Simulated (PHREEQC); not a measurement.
Part of a PHREEQC output (ion-association model, wateq4f.dat) (species under 1e-09 mol/kgw left out):

```
Initial solution 1.

-----------------------------Solution composition------------------------------

	Elements           Molality       Moles

	As(5)             9.000e-03   9.000e-03
	Cl                3.400e-02   3.400e-02
	P                 8.600e-03   8.600e-03

----------------------------Description of solution----------------------------

                                       pH  =   1.493      Charge balance
                                       pe  =   4.000
                        Activity of water  =   0.998
                 Ionic strength (mol/kgw)  =   3.715e-02
                       Mass of water (kg)  =   1.000e+00
                 Total alkalinity (eq/kg)  =  -5.160e-02
                       Temperature (°C)  =  25.00
                  Electrical balance (eq)  =  -1.428e-17
 Percent error, 100*(Cat-|An|)/(Cat+|An|)  =  -0.00
                               Iterations  =  10
                                  Total H  = 1.110992e+02
                                  Total O  = 5.557662e+01

----------------------------Distribution of species----------------------------

                                               Log       Log       Log    mole V
   Species          Molality    Activity  Molality  Activity     Gamma  cm³/mol

   H+              3.715e-02   3.216e-02    -1.430    -1.493    -0.063      0.00
   H2O             5.551e+01   9.985e-01     1.744    -0.001     0.000     18.07
As(5)         9.000e-03
   H3AsO4          7.579e-03   7.644e-03    -2.120    -2.117     0.004     (0)
   H2AsO4-         1.421e-03   1.191e-03    -2.847    -2.924    -0.077     (0)
   HAsO4-2         5.194e-09   2.562e-09    -8.284    -8.591    -0.307     (0)
Cl            3.400e-02
   Cl-             3.400e-02   2.829e-02    -1.469    -1.548    -0.080     (0)
P             8.600e-03
   H3PO4           6.868e-03   6.927e-03    -2.163    -2.159     0.004     (0)
   H2PO4-          1.732e-03   1.463e-03    -2.762    -2.835    -0.073     (0)
   HPO4-2          5.617e-09   2.824e-09    -8.250    -8.549    -0.299     (0)

------------------------------Saturation indices-------------------------------

  Phase               SI** log IAP   log K(298 K,   1 atm)

  As2O5(cr)       -12.46     -4.23    8.23  As2O5
  H2(g)           -10.99    -14.14   -3.15  H2
  H2O(g)           -1.51     -0.00    1.51  H2O
  O2(g)           -61.22    -64.11   -2.89  O2

**For a gas, SI = log10(fugacity). Fugacity = pressure * phi / 1 atm.
  For ideal gases, phi = 1.
```

Q: What share of the As does its main species hold, and what mean charge does dissolved As carry?

A: H3AsO4 holds 84 % of the As; over all its species the charge per As is -0.16.

This is a speciation only: nothing precipitates in the calculation. H3PO4, which wateq4f.dat lacks, is added to it with the constant of phreeqc.dat. Rows of some solids may be left out of the saturation table. The pe isn't typed and stays at its default of 4, so the indices of metals, sulfur and redox gases mean little.
